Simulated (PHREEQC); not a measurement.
# Arsenic or selenium liquor: an equilibrium model

Solution (75 °C): 1.05 mmol/kgw H3AsO4, 125 mmol/kgw NaHCO3 and 4.45 mmol/kgw CuSO4. Closed to the air; pH follows from the charge balance.

All values are PHREEQC results (ion-association model, wateq4f.dat), not measurements.

No solid was allowed to form.

Problem. What pH does the model give?

Solution. pH 7.23.

Problem. In which forms is Cu present?

Solution. CuCO3 63 %, Cu(CO3)2-2 26 %, CuHCO3+ 6.3 %, Cu2(OH)2+2 3.6 %, Cu(OH)2 0.7 % of the Cu.

Saturation is exceeded, for instance for Malachite, Cu(OH)2; the values hold only as long as no solid forms. Constants without temperature data keep their 25 °C values here. The database has no arsenate complexes of Cu.
